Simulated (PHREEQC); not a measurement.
PHREEQC input (ion-association model, phreeqc.dat):

```
SOLUTION 1
  temp 70
  units mol/kgw
  pH 7 charge
  N(5) 0.44
  Cu(2) 0.22
  S(6) 0.46
  Cl 0.012
  Fe(3) 0.004
  C(4) 1 CO2(g) -3.4
END
```

Output:

```
Initial solution 1.

-----------------------------Solution composition------------------------------

	Elements           Molality       Moles

	C(4)              4.378e-06   4.378e-06  Equilibrium with CO2(g)
	Cl                1.200e-02   1.200e-02
	Cu(2)             2.200e-01   2.200e-01
	Fe(3)             4.000e-03   4.000e-03
	N(5)              4.400e-01   4.400e-01
	S(6)              4.600e-01   4.600e-01

----------------------------Description of solution----------------------------

                                       pH  =   0.437      Charge balance
                                       pe  =   4.000
    Specific Conductance (µS/cm,  70°C)  = 318864
                        Density (g/cm³)  =   1.03448
                               Volume (L)  =   1.05080
                        Activity of water  =   0.973
                 Ionic strength (mol/kgw)  =   1.127e+00
                       Mass of water (kg)  =   1.000e+00
                 Total alkalinity (eq/kg)  =  -9.280e-01
                       Total CO2 (mol/kg)  =   4.378e-06
                       Temperature (°C)  =  70.00
                  Electrical balance (eq)  =   1.330e-11
 Percent error, 100*(Cat-|An|)/(Cat+|An|)  =   0.00
                               Iterations  =  14
                                  Total H  = 1.119325e+02
                                  Total O  = 5.866624e+01

----------------------------Distribution of species----------------------------

                                               Log       Log       Log    mole V
   Species          Molality    Activity  Molality  Activity     Gamma  cm³/mol

   H+              5.059e-01   3.660e-01    -0.296    -0.437    -0.141      0.00
   OH-             7.874e-13   4.294e-13   -12.104   -12.367    -0.263     -1.52
   H2O             5.551e+01   9.726e-01     1.744    -0.012     0.000     18.43
C(4)          4.378e-06
   CO2             4.377e-06   5.674e-06    -5.359    -5.246     0.113     36.77
   CuHCO3+         1.596e-10   1.271e-10    -9.797    -9.896    -0.099     (0)
   HCO3-           1.181e-11   7.412e-12   -10.928   -11.130    -0.202     29.04
   (CO2)2          1.441e-12   1.868e-12   -11.841   -11.729     0.113     73.54
   CuCO3           2.138e-16   2.771e-16   -15.670   -15.557     0.113     (0)
   CO3-2           9.722e-21   1.508e-21   -20.012   -20.822    -0.809     -3.34
   Cu(CO3)2-2      1.306e-33   5.261e-34   -32.884   -33.279    -0.395     (0)
Cl            1.200e-02
   Cl-             7.324e-03   4.226e-03    -2.135    -2.374    -0.239     19.08
   CuCl+           4.631e-03   2.640e-03    -2.334    -2.578    -0.244     -3.33
   FeCl+2          3.105e-05   4.377e-06    -4.508    -5.359    -0.851     (0)
   CuCl2           7.054e-06   9.143e-06    -5.152    -5.039     0.113     62.72
   FeCl2+          3.904e-08   2.392e-08    -7.409    -7.621    -0.213     (0)
   CuCl3-          4.807e-10   2.741e-10    -9.318    -9.562    -0.244     (0)
   FeCl3           7.798e-12   1.011e-11   -11.108   -10.995     0.113     (0)
   CuCl4-2         1.018e-13   1.435e-14   -12.992   -13.843    -0.851     (0)
Cu(2)         2.200e-01
   Cu+2            1.943e-01   3.422e-02    -0.711    -1.466    -0.754    -25.52
   CuSO4           2.105e-02   2.729e-02    -1.677    -1.564     0.113     16.49
   CuCl+           4.631e-03   2.640e-03    -2.334    -2.578    -0.244     -3.33
   CuCl2           7.054e-06   9.143e-06    -5.152    -5.039     0.113     62.72
   CuOH+           1.595e-09   9.094e-10    -8.797    -9.041    -0.244     (0)
   CuCl3-          4.807e-10   2.741e-10    -9.318    -9.562    -0.244     (0)
   CuHCO3+         1.596e-10   1.271e-10    -9.797    -9.896    -0.099     (0)
   Cu2(OH)2+2      4.359e-11   1.756e-11   -10.361   -10.756    -0.395     (0)
   CuCl4-2         1.018e-13   1.435e-14   -12.992   -13.843    -0.851     (0)
   Cu(OH)2         3.895e-15   5.049e-15   -14.409   -14.297     0.113     (0)
   CuCO3           2.138e-16   2.771e-16   -15.670   -15.557     0.113     (0)
   Cu(OH)3-        1.015e-27   8.085e-28   -26.994   -27.092    -0.099     (0)
   Cu(CO3)2-2      1.306e-33   5.261e-34   -32.884   -33.279    -0.395     (0)
   Cu(OH)4-2       1.064e-39   4.287e-40   -38.973   -39.368    -0.395     (0)
Fe(3)         4.000e-03
   FeHSO4+2        2.442e-03   9.835e-04    -2.612    -3.007    -0.395     (0)
   FeSO4+          1.259e-03   7.712e-04    -2.900    -3.113    -0.213     (0)
   Fe+3            1.830e-04   9.931e-06    -3.737    -5.003    -1.266     (0)
   Fe(SO4)2-       7.355e-05   5.860e-05    -4.133    -4.232    -0.099     (0)
   FeCl+2          3.105e-05   4.377e-06    -4.508    -5.359    -0.851     (0)
   FeOH+2          1.208e-05   1.703e-06    -4.918    -5.769    -0.851     (0)
   FeCl2+          3.904e-08   2.392e-08    -7.409    -7.621    -0.213     (0)
   Fe(OH)2+        1.052e-08   6.601e-09    -7.978    -8.180    -0.202     (0)
   Fe2(OH)2+4      5.889e-10   1.551e-11    -9.230   -10.809    -1.579     (0)
   FeCl3           7.798e-12   1.011e-11   -11.108   -10.995     0.113     (0)
   Fe(OH)3         9.583e-15   1.242e-14   -14.018   -13.906     0.113     (0)
   Fe3(OH)4+5      1.703e-16   5.799e-19   -15.769   -18.237    -2.468     (0)
   Fe(OH)4-        2.309e-22   1.449e-22   -21.637   -21.839    -0.202     (0)
H(0)          9.913e-13
   H2              4.957e-13   6.425e-13   -12.305   -12.192     0.113     28.58
N(5)          4.400e-01
   NO3-            4.400e-01   2.277e-01    -0.357    -0.643    -0.286     32.87
O(0)          0.000e+00
   O2              0.000e+00   0.000e+00   -55.514   -55.402     0.113     32.79
S(6)          4.600e-01
   HSO4-           4.116e-01   3.279e-01    -0.385    -0.484    -0.099     42.68
   SO4-2           2.346e-02   2.981e-03    -1.630    -2.526    -0.896     21.62
   CuSO4           2.105e-02   2.729e-02    -1.677    -1.564     0.113     16.49
   FeHSO4+2        2.442e-03   9.835e-04    -2.612    -3.007    -0.395     (0)
   FeSO4+          1.259e-03   7.712e-04    -2.900    -3.113    -0.213     (0)
   Fe(SO4)2-       7.355e-05   5.860e-05    -4.133    -4.232    -0.099     (0)

------------------------------Saturation indices-------------------------------

  Phase               SI** log IAP   log K(343 K,   1 atm)

  CO2(g)           -3.40     -5.25   -1.85  CO2	 Pressure   0.0 atm, phi 1.000
  Fe(OH)3(a)       -8.62     -3.73    4.89  Fe(OH)3
  Goethite         -1.33     -3.72   -2.39  FeOOH
  H2(g)            -9.06    -12.19   -3.14  H2
  H2O(g)           -0.53     -0.01    0.51  H2O
  Hematite         -0.45     -7.42   -6.97  Fe2O3
  O2(g)           -52.31    -55.40   -3.09  O2

**For a gas, SI = log10(fugacity). Fugacity = pressure * phi / 1 atm.
  For ideal gases, phi = 1.
```

This is a speciation only: nothing precipitates in the calculation. Ionic strength above about 0.7 mol/kgw puts this run outside the model's range. Complexes and solids missing from the database can't appear. Constants without temperature data keep their 25 °C values here. Rows of some solids may be left out of the saturation table. The pe isn't typed and stays at its default of 4, so the indices of metals, sulfur and redox gases mean little. Solids whose constants lack an enthalpy keep their 25 °C log K in the table.
